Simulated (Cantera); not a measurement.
# Dilute partial oxidation

An isothermal, constant-pressure homogeneous reactor starts with 1.36 % C2H6, 1.65 % O2, 97.0 % N2, equivalence ratio 2.9, at 950 K and 1.01 bar.

Computed with Cantera and GRI-Mech 3.0 (53 species, 325 reactions). Below about 1000 K GRI-Mech 3.0 lacks low-temperature oxidation paths.

```csv
t (s),x C2H6,x O2,x CH2CO,x CO,x HO2
6.00e-5,0.0136,0.0165,<1e-12,<1e-12,1.10e-12
0.000160,0.0136,0.0165,<1e-12,<1e-12,1.33e-11
0.000424,0.0136,0.0165,<1e-12,<1e-12,1.21e-10
0.00113,0.0136,0.0165,<1e-12,<1e-12,8.44e-10
0.00300,0.0136,0.0165,<1e-12,<1e-12,4.52e-9
0.00799,0.0136,0.0165,<1e-12,<1e-12,1.76e-8
0.0212,0.0136,0.0165,<1e-12,<1e-12,5.36e-8
0.0565,0.0136,0.0165,<1e-12,6.01e-12,1.44e-7
0.150,0.0136,0.0165,1.94e-12,1.36e-10,3.46e-7
0.400,0.0136,0.0165,4.92e-11,3.30e-9,7.47e-7
1.06,0.0135,0.0165,3.53e-9,7.69e-8,1.56e-6
2.83,0.0132,0.0163,5.30e-7,2.22e-6,3.75e-6
7.52,0.000426,1.12e-5,0.000250,0.0111,1.56e-8
20.0,0.000350,5.26e-7,0.000128,0.0113,2.32e-10
```
x: mole fraction; the columns are a selection and need not sum to one.

Equilibrium at this temperature and pressure: C2H6 1.32e-11, O2 <1e-12, CH2CO <1e-12, CO 0.0231, HO2 <1e-12 (gas phase only).
